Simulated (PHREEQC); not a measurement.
**Metal-bearing waste water**

Make-up at 25 °C: 0.0148 mol/kgw FeSO4, 0.00068 mol/kgw NiCl2, 0.0048 mol/kgw HCl and 0.00013 mol/kgw Na2SO4. Closed to the air; pH follows from the charge balance.

Computed with PHREEQC (ion-association model, wateq4f.dat).

Task: Give the saturation index SI = log(IAP/K) of Morenosite (NiSO4:7H2O), Melanterite (FeSO4:7H2O), before anything precipitates. Which could form?

Result: Morenosite -3.65; Melanterite -2.44. All of them are undersaturated. (pH 2.55.)
